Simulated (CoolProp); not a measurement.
CF3OCH3 (HFE-143m) along the isotherm 12.85 °C: Z from the reference equation and from simpler models built on Tc = 104.8 °C, pc = 3.645 MPa, ω = 0.289; each cubic takes its own stable root.

Values from CoolProp's reference Helmholtz-energy equation of state, Akasaka 2012.

```csv
p (MPa),phase,reference,Soave-Redlich-Kwong,Peng-Robinson
0.0228,gas,0.9936,0.9948,0.9945
0.0384,gas,0.9892,0.9913,0.9908
0.0648,gas,0.9816,0.9852,0.9844
0.109,gas,0.9689,0.9749,0.9735
0.185,gas,0.9464,0.9568,0.9543
0.312,gas,0.9066,0.9250,0.9209
0.526,liquid,0.01955,0.02338,0.02062
0.888,liquid,0.03296,0.03938,0.03474
1.5,liquid,0.05554,0.06624,0.05847
2.53,liquid,0.09329,0.1110,0.09805
4.27,liquid,0.1564,0.1854,0.1640
7.2,liquid,0.2611,0.3078,0.2728
```
